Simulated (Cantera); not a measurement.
Cantera with NASA thermochemical tables; ideal gases at 1 bar, condensed phases pure. Values are per mole of reaction as written; species without (g) are pure solids or liquids, kept so even where they would boil at 1 bar.

### Question
Between 300 and 1475 K, where is each reaction favourable under standard conditions?
- H2O(g) + Cs(g) → CsOH + H(g)

### Answer
- H2O(g) + Cs(g) → CsOH + H(g): ΔG° is 12 kJ at 300 K and 117 kJ at 1475 K; it stays positive (K < 1). ΔH° is 26 kJ and ΔS° -62 J/K at 1475 K.
